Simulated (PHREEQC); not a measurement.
1.2 mol of Quartz (SiO2) reacts with 1 kg of water at 25 °C by the database's rate law, with 13 m² per mol, salt factor 1. Oxygen is held at 0.21 atm. CO2 is held at log p = -0.5 (atm). Nothing may precipitate in this run.

The numbers come from PHREEQC with the ion-association model, phreeqc.dat.

| time (s) | pH | dissolved Si (mol/kgw) | SI of Quartz |
|---|---|---|---|
| 6250000 | 4.16 | 1.96e-6 | -1.73 |
| 1.25e7 | 4.16 | 3.89e-6 | -1.43 |
| 1.88e7 | 4.16 | 5.77e-6 | -1.26 |
| 2.50e7 | 4.16 | 7.63e-6 | -1.14 |
| 3.12e7 | 4.16 | 9.45e-6 | -1.04 |
| 3.75e7 | 4.16 | 1.12e-5 | -0.97 |
| 4.38e7 | 4.16 | 1.30e-5 | -0.91 |
| 5.00e7 | 4.16 | 1.47e-5 | -0.85 |
| 5.62e7 | 4.16 | 1.64e-5 | -0.81 |
| 6.25e7 | 4.16 | 1.80e-5 | -0.76 |
| 6.88e7 | 4.16 | 1.97e-5 | -0.73 |
| 7.50e7 | 4.16 | 2.13e-5 | -0.69 |
| 8.12e7 | 4.16 | 2.28e-5 | -0.66 |
| 8.75e7 | 4.16 | 2.43e-5 | -0.63 |
| 9.38e7 | 4.16 | 2.59e-5 | -0.61 |
| 1.00e8 | 4.16 | 2.73e-5 | -0.58 |
